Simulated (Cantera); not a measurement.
Cantera run:

```python
import numpy as np
import cantera as ct

gas_names = """
    H2O H2
""".split()
cond_names = """
    VO(s) VO(L) V2O3(s) V2O3(L)
""".split()


def load(file, names, dense=False):
    # The tables refer to 1 bar. Condensed volumes are neglected.
    table = {s.name: s for s in ct.Species.list_from_file(file)}
    out = []
    for n in names:
        d = dict(table[n].input_data)
        d["thermo"] = dict(d["thermo"], **{"reference-pressure": 1e5})
        if dense:
            d["equation-of-state"] = {"model": "constant-volume", "density": "1e6 g/cm^3"}
        out.append(ct.Species.from_dict(d))
    return out


species = {s.name: s for s in load("nasa_gas.yaml", gas_names) + load("nasa_condensed.yaml", cond_names)}
# Each term lists the table entries of one substance; the one whose range holds T is used.
reactions = {
    '2 VO + H2O(g) = V2O3 + H2(g)':
        [(-2, ['VO(s)', 'VO(L)']), (-1, ['H2O']), (1, ['V2O3(s)', 'V2O3(L)']), (1, ['H2'])],
}


def pick(names, T):
    return next(species[n] for n in names if species[n].thermo.min_temp <= T <= species[n].thermo.max_temp)


results = []
for label, terms in reactions.items():
    print(label)
    print("     T/K   dH/kJ  dS/(J/K)   dG/kJ   log10 K")
    for T in [300, 925, 1125, 1325, 1525, 1725, 1925, 2125, 2325, 2525, 2725]:
        used = [(nu, pick(names, T)) for nu, names in terms]
        dH = sum(nu * s.thermo.h(T) for nu, s in used) / 1e6
        dS = sum(nu * s.thermo.s(T) for nu, s in used) / 1e3
        dG = dH - T * dS / 1e3
        logK = -dG * 1e6 / (ct.gas_constant * T * np.log(10))
        results.append((label, T, dH, dS, dG, logK, [s.name for _, s in used]))
        print(f"{T:8g} {dH:8.1f} {dS:8.1f} {dG:8.1f} {logK:8.2f}")
```

Output:

```
2 VO + H2O(g) = V2O3 + H2(g)
     T/K   dH/kJ  dS/(J/K)   dG/kJ   log10 K
     300   -113.4    -38.1   -102.0    17.75
     925   -106.1    -24.6    -83.4     4.71
    1125   -105.0    -23.5    -78.6     3.65
    1325   -104.3    -22.9    -74.0     2.92
    1525   -104.0    -22.7    -69.4     2.38
    1725   -103.8    -22.5    -64.9     1.97
    1925   -103.7    -22.5    -60.4     1.64
    2125   -210.6    -74.3    -52.7     1.29
    2325   -204.0    -71.3    -38.1     0.86
    2525    -84.0    -20.1    -33.2     0.69
    2725    -81.5    -19.2    -29.3     0.56
```

Source: NASA polynomial tables (part measured, part estimated), evaluated in Cantera. VO: taken at fixed stoichiometry. Condensed species are held in their standard states even where they would react or evaporate.
